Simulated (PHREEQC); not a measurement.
0.089 mol of Pyrite (FeS2) reacts with 1 kg of water holding 0.16 mmol/kgw NaCl and 13 mmol/kgw CO2 at 25 °C by the database's rate law, with log area 1.9 (m² per mol), exponents 0.67, 0.5 (O2) and -0.11 (H+). Oxygen is held at 0.21 atm. No CO2 enters from the air. Precipitation was switched off in this run.

Base run: PHREEQC, ion-association model, phreeqc.dat. Each further column changes one thing. The table gives pH.

| time (s) | base | surface area ten times larger |
|---|---|---|
| 625000 | 2.90 | 2.25 |
| 1880000 | 2.60 | 1.94 |
| 3120000 | 2.45 | 1.82 |
| 4380000 | 2.35 | 1.74 |
| 6250000 | 2.25 | 1.67 |
| 7500000 | 2.20 | 1.63 |
| 8750000 | 2.15 | 1.61 |
| 1.00e7 | 2.11 | 1.59 |
